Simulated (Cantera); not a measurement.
Input: 1 mol CCl₄, a varied amount of CH₄, equilibrated at 2573 K and 1.00 bar.

Cantera equilibrium calculation (NASA polynomials, part measured and part estimated; ideal gas, pure solids and liquids). Candidate condensed phases: C, C₆H₆, C₇H₈, C₈H₁₈; 91 gas species. Rates play no part.

Problem. At 0.24 mol CH₄, list the 4 most abundant gas species with their mole fractions, and the condensed phases.

Solution. Cl 0.721, HCl 0.247, Cl₂ 0.0313, C₂Cl₂ 0.000345. Condensed: C(graphite).
